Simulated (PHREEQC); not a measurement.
Solution (25 °C): 3.4 mol/kgw NaBr, 0.095 mol/kgw KCl and 0.052 mol/kgw MgCl2. Closed to the air; pH follows from the charge balance.

All values are PHREEQC results (Pitzer model, pitzer.dat), not measurements.

```json
[
 {"quantity": "pH", "before": "5.99", "after": "-2.78"},
 {"quantity": "SI of Halite (NaCl)", "before": "-1.93", "after": "-0.84"},
 {"quantity": "SI of Brucite (Mg(OH)2)", "before": "-6.22", "after": "-20.98"}
]
```

Q: Which change was made?
A) MgCl2 from 0.052 to 0.026 mol/kgw
B) KCl left out
C) diluted 5-fold with water
D) 5 mol/kgw HBr added
E) 2 mol/kgw NaCl added

A: D, 5 mol/kgw HBr added

This is a speciation only: nothing precipitates in the calculation.
